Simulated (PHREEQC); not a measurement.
Dissolve 0.01 mol/kgw TMAH, 9.6e-05 mol/kgw H4SiO4 and 0.00039 mol/kgw Na2CO3 at 20 °C. Closed to the air; pH follows from the charge balance.

Computed with PHREEQC (ion-association model, wateq4f.dat).

### Question
Give the saturation index SI = log(IAP/K) of Chalcedony (SiO2), SiO2(a) (SiO2), Quartz (SiO2), before anything precipitates. Which could form?

### Answer
Chalcedony -2.70; SiO2(a) -3.56; Quartz -2.25. All of them are undersaturated. (pH 12.12.)

(CH3)4N+ isn't in the database: it is added as a free cation with an ion size of 4 Å.
